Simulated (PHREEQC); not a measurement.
Part of a PHREEQC output (ion-association model, wateq4f.dat) (species under 1e-09 mol/kgw left out):

```
Initial solution 1.

-----------------------------Solution composition------------------------------

	Elements           Molality       Moles

	B                 6.600e-05   6.600e-05
	C(4)              3.203e-01   3.203e-01  Equilibrium with CO2(g)
	K                 6.900e-01   6.900e-01
	N(-3)             1.300e-02   1.300e-02
	P                 2.300e-01   2.300e-01

----------------------------Description of solution----------------------------

                                       pH  =   7.116      Charge balance
                                       pe  =   4.000
                        Activity of water  =   0.979
                 Ionic strength (mol/kgw)  =   8.204e-01
                       Mass of water (kg)  =   1.000e+00
                 Total alkalinity (eq/kg)  =   4.730e-01
                       Total CO2 (mol/kg)  =   3.203e-01
                       Temperature (°C)  =  25.00
                  Electrical balance (eq)  =   2.316e-16
 Percent error, 100*(Cat-|An|)/(Cat+|An|)  =   0.00
                               Iterations  =   9
                                  Total H  = 1.116358e+02
                                  Total O  = 5.735903e+01

----------------------------Distribution of species----------------------------

                                               Log       Log       Log    mole V
   Species          Molality    Activity  Molality  Activity     Gamma  cm³/mol

   OH-             2.158e-07   1.281e-07    -6.666    -6.892    -0.226     (0)
   H+              1.022e-07   7.651e-08    -6.991    -7.116    -0.126      0.00
   H2O             5.551e+01   9.792e-01     1.744    -0.009     0.000     18.07
B             6.600e-05
   H3BO3           6.491e-05   7.841e-05    -4.188    -4.106     0.082     (0)
   H2BO3-          1.085e-06   5.898e-07    -5.964    -6.229    -0.265     (0)
C(4)          3.203e-01
   HCO3-           2.915e-01   1.938e-01    -0.535    -0.713    -0.177     (0)
   CO2             2.818e-02   3.405e-02    -1.550    -1.468     0.082     (0)
   CO3-2           6.077e-04   1.188e-04    -3.216    -3.925    -0.709     (0)
K             6.900e-01
   K+              6.583e-01   4.022e-01    -0.182    -0.396    -0.214     (0)
   KHPO4-          3.168e-02   2.106e-02    -1.499    -1.677    -0.177     (0)
N(-3)         1.300e-02
   NH4+            1.293e-02   9.877e-03    -1.889    -2.005    -0.117     (0)
   NH3             7.357e-05   7.357e-05    -4.133    -4.133     0.000     (0)
P             2.300e-01
   HPO4-2          1.485e-01   2.686e-02    -0.828    -1.571    -0.743     (0)
   H2PO4-          4.977e-02   3.309e-02    -1.303    -1.480    -0.177     (0)
   KHPO4-          3.168e-02   2.106e-02    -1.499    -1.677    -0.177     (0)
   PO4-3           7.424e-06   1.583e-07    -5.129    -6.801    -1.671     (0)
   H3PO4           3.086e-07   3.728e-07    -6.511    -6.429     0.082     (0)

------------------------------Saturation indices-------------------------------

  Phase               SI** log IAP   log K(298 K,   1 atm)

  CO2(g)            0.00     -1.47   -1.47  CO2
  H2(g)           -22.23    -25.38   -3.15  H2
  H2O(g)           -1.52     -0.01    1.51  H2O
  NH3(g)           -5.90     -4.13    1.77  NH3
  O2(g)           -38.74    -41.63   -2.89  O2

**For a gas, SI = log10(fugacity). Fugacity = pressure * phi / 1 atm.
  For ideal gases, phi = 1.
```

Task: What share of the P does its main species hold, and what mean charge does dissolved P carry?

Result: HPO4-2 holds 65 % of the P; over all its species the charge per P is -1.65.

Precipitation was switched off in this run. Ionic strength above about 0.7 mol/kgw puts this run outside the model's range. Carbamate, which ammonia and carbonate form, is missing from the database. H3PO4, which wateq4f.dat lacks, is added to it with the constant of phreeqc.dat. Rows of some solids may be left out of the saturation table. The pe isn't typed and stays at its default of 4, so the indices of metals, sulfur and redox gases mean little.
